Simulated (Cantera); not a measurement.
Standard-state values (1 bar) from the NASA 1993 polynomials, evaluated with Cantera. Values are per mole of reaction as written; species without (g) are pure solids or liquids, kept so even where they would boil at 1 bar.

Task: Between 498 and 723 K, where is each reaction favourable under standard conditions?
- NH₄Cl + 3 FeCl₃(g) = 4 HCl(g) + N(g) + 3 FeCl₂(g)

Result: 
- NH₄Cl + 3 FeCl₃(g) = 4 HCl(g) + N(g) + 3 FeCl₂(g): ΔG° is 422 kJ at 498 K and 276 kJ at 723 K; it stays positive (K < 1). ΔH° is 740 kJ and ΔS° 643 J/K at 723 K.
